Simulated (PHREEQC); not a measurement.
Synthetic water in mg/L, 25 °C, pH 5.93, pe 8.8: Na 0.0256; K 0.014; Ca 0.0151; Mg 0.00544; Cl 0.0289; S(6) as SO4 0.00281; Alkalinity as HCO3 0.108; N(5) as NO3 0.00277; O(0) (dissolved oxygen) 0.000251; Ba 0.000761; Pb 0.00628.

Valence states are taken as typed.

Equilibrium calculation in PHREEQC: ion-association model, phreeqc.dat.

Question: Give the saturation index SI = log(IAP/K) of Cerussite (PbCO3), Pb(OH)2 (Pb(OH)2), Barite (BaSO4), before anything precipitates. Which could form?

Answer: Cerussite -4.33; Pb(OH)2 -3.82; Barite -5.96. All of them are undersaturated. (pH 5.93.)
